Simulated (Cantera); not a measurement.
Cantera with NASA thermochemical tables; ideal gases at 1 bar, condensed phases pure. Values are per mole of reaction as written; species without (g) are pure solids or liquids, kept so even where they would boil at 1 bar.

2 H₂O(g) + ZrO₂ → Zr + 2 H₂O₂(g), with ΔH° = 1308.5 kJ and ΔS° = 79.8 J/K at 300 K.

Question: How far is the shortcut ΔG° ≈ ΔH°(300 K) − T·ΔS°(300 K) from the full temperature-dependent value at 398, 498, 598, 698, 798, 898, 998, 1098 K?

Answer: 
| T (K) | shortcut (kJ) | full (kJ) | difference (kJ) | difference in log10 K |
|---|---|---|---|---|
| 398 | 1276.7 | 1276.9 | -0.2 | 0.03 |
| 498 | 1268.7 | 1269.5 | -0.7 | 0.08 |
| 598 | 1260.8 | 1262.3 | -1.5 | 0.13 |
| 698 | 1252.8 | 1255.2 | -2.4 | 0.18 |
| 798 | 1244.8 | 1248.2 | -3.4 | 0.23 |
| 898 | 1236.8 | 1241.3 | -4.5 | 0.26 |
| 998 | 1228.8 | 1234.5 | -5.6 | 0.30 |
| 1098 | 1220.9 | 1227.7 | -6.8 | 0.32 |
The shortcut ignores the heat-capacity change of the reaction.
